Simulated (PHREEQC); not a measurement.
1.9 g of hydrous ferric oxide (600 m²/g; 0.2 weak and 0.005 strong sites per Fe, Dzombak-Morel constants, diffuse double layer) in 1 kg of water with 0.01 mol/kgw of an inert sodium salt and 0.0036 mol/kgw ZnCl2, 5.3e-05 mol/kgw NaH2PO4 and 0.0016 mol/kgw MgCl2, at 25 °C; the pH is set by adding NaOH or the inert anion's acid. O2 is buffered at 0.21 atm. CO2 from the air is kept out. No solid was allowed to form.

All values are PHREEQC results (ion-association model, wateq4f.dat), not measurements.

```json
[
 {"pH": "3", "Zn sorbed (%)": "0.0", "P sorbed (%)": "100.0", "Mg sorbed (%)": "0.0", "surface charge σ (C/m²)": "0.342", "surface potential ψ (mV)": "182"},
 {"pH": "3.67", "Zn sorbed (%)": "0.1", "P sorbed (%)": "100.0", "Mg sorbed (%)": "0.0", "surface charge σ (C/m²)": "0.295", "surface potential ψ (mV)": "175"},
 {"pH": "4.33", "Zn sorbed (%)": "0.7", "P sorbed (%)": "100.0", "Mg sorbed (%)": "0.0", "surface charge σ (C/m²)": "0.223", "surface potential ψ (mV)": "162"},
 {"pH": "5", "Zn sorbed (%)": "2.9", "P sorbed (%)": "100.0", "Mg sorbed (%)": "0.0", "surface charge σ (C/m²)": "0.150", "surface potential ψ (mV)": "142"},
 {"pH": "5.67", "Zn sorbed (%)": "9.1", "P sorbed (%)": "100.0", "Mg sorbed (%)": "0.0", "surface charge σ (C/m²)": "0.096", "surface potential ψ (mV)": "121"},
 {"pH": "6.33", "Zn sorbed (%)": "31.4", "P sorbed (%)": "100.0", "Mg sorbed (%)": "0.1", "surface charge σ (C/m²)": "0.076", "surface potential ψ (mV)": "110"},
 {"pH": "7", "Zn sorbed (%)": "54.1", "P sorbed (%)": "100.0", "Mg sorbed (%)": "0.3", "surface charge σ (C/m²)": "0.072", "surface potential ψ (mV)": "108"},
 {"pH": "7.67", "Zn sorbed (%)": "66.2", "P sorbed (%)": "100.0", "Mg sorbed (%)": "0.5", "surface charge σ (C/m²)": "0.068", "surface potential ψ (mV)": "106"},
 {"pH": "8.33", "Zn sorbed (%)": "69.3", "P sorbed (%)": "100.0", "Mg sorbed (%)": "0.8", "surface charge σ (C/m²)": "0.061", "surface potential ψ (mV)": "101"},
 {"pH": "9", "Zn sorbed (%)": "65.5", "P sorbed (%)": "100.0", "Mg sorbed (%)": "3.9", "surface charge σ (C/m²)": "0.040", "surface potential ψ (mV)": "81"},
 {"pH": "9.67", "Zn sorbed (%)": "51.4", "P sorbed (%)": "98.7", "Mg sorbed (%)": "29.0", "surface charge σ (C/m²)": "0.021", "surface potential ψ (mV)": "53"},
 {"pH": "10.33", "Zn sorbed (%)": "29.0", "P sorbed (%)": "82.9", "Mg sorbed (%)": "75.4", "surface charge σ (C/m²)": "0.009", "surface potential ψ (mV)": "26"},
 {"pH": "11", "Zn sorbed (%)": "17.7", "P sorbed (%)": "36.0", "Mg sorbed (%)": "95.9", "surface charge σ (C/m²)": "-0.002", "surface potential ψ (mV)": "-6"}
]
```

Along this series the solution becomes supersaturated in solids that the run did not let form, among them Brucite, Zn(OH)2-e, Zn5(OH)8Cl2. H3PO4, which wateq4f.dat lacks, is added to it with the constant of phreeqc.dat. The database has no phosphate complexes of Zn. The oxide is taken as insoluble; below pH 4 it would dissolve.
